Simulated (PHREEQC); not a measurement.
# Geothermal or formation water: speciation

Synthetic water in mmol/kgw, 50 °C, pH 6.87, pe 1.1:

```tsv
constituent	mmol/kgw
Na	341
K	61
Ca	15.4
Mg	10.6
Cl	376
S(6)	41.4
Alkalinity (meq/kgw)	0.769
Ba	0.02
```

Valence states are taken as typed.

Model: ion-association model, phreeqc.dat, run in PHREEQC.

This is a speciation only: nothing precipitates in the calculation.

Task: What ionic strength does the model give?

Result: ionic strength 0.476 mol/kgw.

Task: In which forms is Na present?

Result: Na+ 97 %, NaSO4- 2.7 % of the Na.

Saturation is exceeded, for instance for Barite; the values hold only as long as no solid forms. Constants without temperature data keep their 25 °C values here.
